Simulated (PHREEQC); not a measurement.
0.5 mol of Matlockite (PbClF) is brought to equilibrium with 1 kg of water, at 21 °C under several pressures of CO2. Oxygen is held at 0.21 atm. Only these solids could form: Matlockite, PbF2, Pb(OH)2, Cerrusite, Hydrocerrusite, Cotunnite, Laurionite.

Model: ion-association model, wateq4f.dat, run in PHREEQC.

```json
[
 {"log pCO2 (atm)": "-5", "pH": "5.60", "dissolved Pb (mol/kgw)": "0.000770", "dissolved Cl (mol/kgw)": "0.000770", "dissolved F (mol/kgw)": "0.000770", "CO2 (mol/kgw)": "3.80e-7", "HF (mol/kgw)": "2.52e-6", "PbHCO3+ (mol/kgw)": "3.22e-8"},
 {"log pCO2 (atm)": "-4.5", "pH": "5.59", "dissolved Pb (mol/kgw)": "0.000770", "dissolved Cl (mol/kgw)": "0.000770", "dissolved F (mol/kgw)": "0.000770", "CO2 (mol/kgw)": "1.20e-6", "HF (mol/kgw)": "2.58e-6", "PbHCO3+ (mol/kgw)": "9.93e-8"},
 {"log pCO2 (atm)": "-4", "pH": "5.56", "dissolved Pb (mol/kgw)": "0.000770", "dissolved Cl (mol/kgw)": "0.000770", "dissolved F (mol/kgw)": "0.000770", "CO2 (mol/kgw)": "3.80e-6", "HF (mol/kgw)": "2.77e-6", "PbHCO3+ (mol/kgw)": "2.93e-7"},
 {"log pCO2 (atm)": "-3.5", "pH": "5.49", "dissolved Pb (mol/kgw)": "0.000770", "dissolved Cl (mol/kgw)": "0.000770", "dissolved F (mol/kgw)": "0.000770", "CO2 (mol/kgw)": "1.20e-5", "HF (mol/kgw)": "3.28e-6", "PbHCO3+ (mol/kgw)": "7.82e-7"},
 {"log pCO2 (atm)": "-3", "pH": "5.35", "dissolved Pb (mol/kgw)": "0.000771", "dissolved Cl (mol/kgw)": "0.000771", "dissolved F (mol/kgw)": "0.000771", "CO2 (mol/kgw)": "3.80e-5", "HF (mol/kgw)": "4.47e-6", "PbHCO3+ (mol/kgw)": "1.81e-6"},
 {"log pCO2 (atm)": "-2.5", "pH": "5.16", "dissolved Pb (mol/kgw)": "0.000772", "dissolved Cl (mol/kgw)": "0.000772", "dissolved F (mol/kgw)": "0.000772", "CO2 (mol/kgw)": "0.000120", "HF (mol/kgw)": "6.92e-6", "PbHCO3+ (mol/kgw)": "3.69e-6"},
 {"log pCO2 (atm)": "-2", "pH": "4.94", "dissolved Pb (mol/kgw)": "0.000774", "dissolved Cl (mol/kgw)": "0.000774", "dissolved F (mol/kgw)": "0.000774", "CO2 (mol/kgw)": "0.000380", "HF (mol/kgw)": "1.16e-5", "PbHCO3+ (mol/kgw)": "6.98e-6"},
 {"log pCO2 (atm)": "-1.5", "pH": "4.70", "dissolved Pb (mol/kgw)": "0.000779", "dissolved Cl (mol/kgw)": "0.000779", "dissolved F (mol/kgw)": "0.000779", "CO2 (mol/kgw)": "0.00120", "HF (mol/kgw)": "1.99e-5", "PbHCO3+ (mol/kgw)": "1.27e-5"},
 {"log pCO2 (atm)": "-1", "pH": "4.45", "dissolved Pb (mol/kgw)": "0.000788", "dissolved Cl (mol/kgw)": "0.000788", "dissolved F (mol/kgw)": "0.000788", "CO2 (mol/kgw)": "0.00380", "HF (mol/kgw)": "3.48e-5", "PbHCO3+ (mol/kgw)": "2.28e-5"},
 {"log pCO2 (atm)": "-0.5", "pH": "4.20", "dissolved Pb (mol/kgw)": "0.000803", "dissolved Cl (mol/kgw)": "0.000803", "dissolved F (mol/kgw)": "0.000803", "CO2 (mol/kgw)": "0.0120", "HF (mol/kgw)": "6.09e-5", "PbHCO3+ (mol/kgw)": "4.04e-5"},
 {"log pCO2 (atm)": "0", "pH": "3.95", "dissolved Pb (mol/kgw)": "0.000831", "dissolved Cl (mol/kgw)": "0.000831", "dissolved F (mol/kgw)": "0.000831", "CO2 (mol/kgw)": "0.0380", "HF (mol/kgw)": "0.000106", "PbHCO3+ (mol/kgw)": "7.12e-5"}
]
```

Species that the database lacks are ignored.
